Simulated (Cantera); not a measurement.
Source: NASA polynomial tables (part measured, part estimated), evaluated in Cantera. Values are per mole of reaction as written; species without (g) are pure solids or liquids, kept so even where they would boil at 1 bar.

7 H2(g) + 2 NO2(g) + Cr2O3 ⇌ 2 CrN + 7 H2O(g)

```tsv
T (K)	ΔH° (kJ)	ΔS° (J/K)	ΔG° (kJ)	log10 K
550	___	___	___	___
700	___	___	___	___
850	-894.4	-143.0	-772.9	47.49
1000	-902.4	-151.6	-750.7	39.21
1150	___	___	___	___
1300	___	___	___	___
1450	-919.7	-166.2	-678.8	24.45
```

**Question.** What belongs in the gaps?

**Answer.** 
- 550, ΔH° (kJ): -876.3
- 550, ΔS° (J/K): -116.6
- 550, ΔG° (kJ): -812.2
- 550, log10 K: 77.13
- 700, ΔH° (kJ): -885.6
- 700, ΔS° (J/K): -131.6
- 700, ΔG° (kJ): -793.5
- 700, log10 K: 59.21
- 1150, ΔH° (kJ): -909.2
- 1150, ΔS° (J/K): -158.0
- 1150, ΔG° (kJ): -727.5
- 1150, log10 K: 33.04
- 1300, ΔH° (kJ): -914.9
- 1300, ΔS° (J/K): -162.7
- 1300, ΔG° (kJ): -703.4
- 1300, log10 K: 28.26
